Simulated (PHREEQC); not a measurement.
PHREEQC input (ion-association model, wateq4f.dat):

```
SOLUTION_SPECIES
  PO4-3 + 3H+ = H3PO4  # constants of phreeqc.dat
    -log_k 21.721
    -delta_h -10.1 kJ
SOLUTION 1
  temp 25
  units mol/kgw
  pH 7 charge
  P 0.12
  F 0.001
  Na 0.001
  C(4) 1 CO2(g) -3.5
END
```

Output (species under 1e-08 mol/kgw left out):

```
Initial solution 1.

-----------------------------Solution composition------------------------------

	Elements           Molality       Moles

	C(4)              1.069e-05   1.069e-05  Equilibrium with CO2(g)
	F                 1.000e-03   1.000e-03
	Na                1.000e-03   1.000e-03
	P                 1.200e-01   1.200e-01

----------------------------Description of solution----------------------------

                                       pH  =   1.606      Charge balance
                                       pe  =   4.000
                        Activity of water  =   0.997
                 Ionic strength (mol/kgw)  =   2.928e-02
                       Mass of water (kg)  =   1.000e+00
                 Total alkalinity (eq/kg)  =  -1.200e-01
                       Total CO2 (mol/kg)  =   1.069e-05
                       Temperature (°C)  =  25.00
                  Electrical balance (eq)  =  -3.878e-14
 Percent error, 100*(Cat-|An|)/(Cat+|An|)  =  -0.00
                               Iterations  =  19
                                  Total H  = 1.113724e+02
                                  Total O  = 5.598624e+01

----------------------------Distribution of species----------------------------

                                               Log       Log       Log    mole V
   Species          Molality    Activity  Molality  Activity     Gamma  cm³/mol

   H+              2.828e-02   2.475e-02    -1.548    -1.606    -0.058      0.00
   H2O             5.551e+01   9.974e-01     1.744    -0.001     0.000     18.07
C(4)          1.069e-05
   CO2             1.069e-05   1.077e-05    -4.971    -4.968     0.003     (0)
F             1.000e-03
   HF              9.640e-04   9.705e-04    -3.016    -3.013     0.003     (0)
   F-              3.093e-05   2.615e-05    -4.510    -4.583    -0.073     (0)
   H2F2            2.438e-06   2.454e-06    -5.613    -5.610     0.003     (0)
   HF2-            1.152e-07   9.736e-08    -6.939    -7.012    -0.073     (0)
   NaF             1.275e-08   1.283e-08    -7.895    -7.892     0.003     (0)
Na            1.000e-03
   Na+             1.000e-03   8.530e-04    -3.000    -3.069    -0.069     (0)
   NaF             1.275e-08   1.283e-08    -7.895    -7.892     0.003     (0)
P             1.200e-01
   H3PO4           9.075e-02   9.136e-02    -1.042    -1.039     0.003     (0)
   H2PO4-          2.925e-02   2.507e-02    -1.534    -1.601    -0.067     (0)
   HPO4-2          1.178e-07   6.290e-08    -6.929    -7.201    -0.273     (0)

------------------------------Saturation indices-------------------------------

  Phase               SI** log IAP   log K(298 K,   1 atm)

  CO2(g)           -3.50     -4.97   -1.47  CO2
  H2(g)           -11.21    -14.36   -3.15  H2
  H2O(g)           -1.51     -0.00    1.51  H2O
  Nahcolite       -12.24    -12.78   -0.55  NaHCO3
  Natron          -23.28    -24.59   -1.31  Na2CO3:10H2O
  O2(g)           -60.76    -63.66   -2.89  O2
  Thermonatrite   -24.70    -24.58    0.12  Na2CO3:H2O
  Trona           -36.57    -37.36   -0.80  NaHCO3:Na2CO3:2H2O

**For a gas, SI = log10(fugacity). Fugacity = pressure * phi / 1 atm.
  For ideal gases, phi = 1.
```

No solid was allowed to form. Complexes and solids missing from the database can't appear. H3PO4, which wateq4f.dat lacks, is added to it with the constant of phreeqc.dat. Rows of some solids may be left out of the saturation table. The pe isn't typed and stays at its default of 4, so the indices of metals, sulfur and redox gases mean little.
